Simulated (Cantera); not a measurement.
Feed: 1 mol SiC, 0.015 mol CO2, 18 mol N2, held at 1898.15 K and 1000 Pa.

These are equilibrium values from Cantera (NASA tables, ideal gas, pure condensed phases), not measurements of a reactor. Candidate condensed phases: C, Si, SiC, SiO2, Si2N2O, Si3N4; 34 gas species. Equilibrium is a limit: real reactors are often held back by kinetics, nucleation or transport.

Base state: N2 0.998, CO 0.00138, SiO 0.000286, Si 0.000243 (mole fractions); condensed: SiC(s).

Problem. What changes in the equilibrium state with this change: temperature from 1898.15 K to 925 K?

Solution. 
| species | before | after |
|---|---|---|
| N2 | 0.998 | 1.00 |
| CO | 0.00138 | <1e-9 |
| SiO | 0.000286 | <1e-9 |
| Si | 0.000243 | <1e-9 |
| SiC(s), mol | 0.990 | 0 |
| C(graphite), mol | 0 | 1.01 |
| Si2N2O(s), mol | 0 | 0.0300 |
| Si3N4(s), mol | 0 | 0.313 |
N2 is the only nitrogen source here; it is nearly inert below about 1500 K, so the nitride shown seldom forms there in practice.
